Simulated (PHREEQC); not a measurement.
A solution holds 0.17 mmol/kgw PbCl2, 0.044 mmol/kgw KNO3 and 0.015 mmol/kgw Na2SO4, at 75 °C. It is in equilibrium with CO2 at log p = -3.4 (atm). Otherwise closed; pH follows from the charge balance.

The numbers come from PHREEQC with the ion-association model, phreeqc.dat.

### Question
Give the saturation index SI = log(IAP/K) of Anglesite (PbSO4), Pb(OH)2 (Pb(OH)2), Cerussite (PbCO3), before anything precipitates. Which could form?

### Answer
Anglesite -1.19; Pb(OH)2 +0.69; Cerussite -1.74. Supersaturated: Pb(OH)2. (pH 5.60.)

At this temperature some constants are extrapolated from 25 °C, and those without enthalpy data are left unchanged.
